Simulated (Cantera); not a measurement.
A Cantera script and its output.

```python
import numpy as np
import cantera as ct

gas = ct.Solution("gri30.yaml")


def delay(T, t_max=10):
    gas.TPX = T, 500000, {'C2H4': 1, 'O2': 3.85, 'N2': 14.5}
    reactor = ct.IdealGasConstPressureReactor(gas, clone=False)
    net = ct.ReactorNet([reactor])
    net.rtol, net.atol = 1e-8, 1e-16
    while net.time < t_max:
        t_old, T_old = net.time, reactor.T
        net.step()
        if reactor.T > T + 400:  # ignition: a rise of 400 K
            return t_old + (T + 400 - T_old) / (reactor.T - T_old) * (net.time - t_old)
    return np.nan


taus = []
for T in [1050, 1150, 1250, 1350, 1450, 1550, 1650, 1750, 1850, 1950]:
    taus.append(delay(T))
    print(f"T0 = {T:6g} K   tau = {taus[-1]:.4e} s")
```

Output:

```
T0 =   1050 K   tau = 4.1864e-02 s
T0 =   1150 K   tau = 2.7088e-03 s
T0 =   1250 K   tau = 2.1749e-04 s
T0 =   1350 K   tau = 3.2345e-05 s
T0 =   1450 K   tau = 1.2626e-05 s
T0 =   1550 K   tau = 7.1410e-06 s
T0 =   1650 K   tau = 4.6981e-06 s
T0 =   1750 K   tau = 3.3544e-06 s
T0 =   1850 K   tau = 2.5190e-06 s
T0 =   1950 K   tau = 1.9559e-06 s
```

Detailed kinetics in Cantera: GRI-Mech 3.0 (53 species, 325 reactions). GRI-Mech 3.0 was tuned for natural gas; its chemistry of ethylene as a main component is partial and can be far from experiment.
